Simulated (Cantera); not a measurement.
Source: NASA polynomial tables (part measured, part estimated), evaluated in Cantera. Values are per mole of reaction as written; species without (g) are pure solids or liquids, kept so even where they would boil at 1 bar. VO: taken at fixed stoichiometry.

**Question.** Between 300 and 1373 K, where is each reaction favourable under standard conditions?
- 3 O2(g) + 4 VO = 2 V2O5

**Answer.** 
- 3 O2(g) + 4 VO = 2 V2O5: ΔG° is -1221 kJ at 300 K and -750 kJ at 1373 K; it stays negative (K > 1). ΔH° is -1222 kJ and ΔS° -344 J/K at 1373 K.
